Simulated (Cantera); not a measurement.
## Dilute partial oxidation

A perfectly stirred reactor is fed with C₂H₄ : O₂ : N₂ = 0.0098 : 0.0023 : 1 (molar parts), equivalence ratio 13, at 1700000 Pa; it is held at 1098 K, and followed from long to short residence time.

Detailed kinetics in Cantera: GRI-Mech 3.0 (53 species, 325 reactions). GRI-Mech 3.0 was tuned for natural gas; its chemistry of ethylene as a main component is partial and can be far from experiment. GRI-Mech 3.0 stops at C3 and has no aromatics, soot or wall deposition, so with more carbon than oxygen in the feed, carbon stays in small species such as C2H2 where larger ones or solid carbon would form. The pressure lies above the range GRI-Mech 3.0 was tuned for (to about 10 atm).

```tsv
τ (s)	x C₂H₄	x O₂	x H₂	x CH₃	x CH₂
4.2	0.00521	1.32e-5	0.00235	2.14e-7	4.05e-11
1.5	0.00547	2.31e-5	0.00228	3.43e-7	9.07e-11
0.53	0.00583	4.16e-5	0.00215	5.53e-7	1.96e-10
0.19	0.00626	7.59e-5	0.00196	8.80e-7	3.88e-10
0.068	0.00672	0.000141	0.00172	1.37e-6	6.94e-10
0.024	0.00717	0.000263	0.00143	2.09e-6	1.16e-9
0.0086	0.00758	0.000466	0.00110	3.05e-6	1.89e-9
0.0031	0.00800	0.000767	0.000764	4.22e-6	3.06e-9
0.0011	0.00846	0.00117	0.000453	5.51e-6	4.74e-9
```
x: mole fraction; the columns are a selection and need not sum to one.
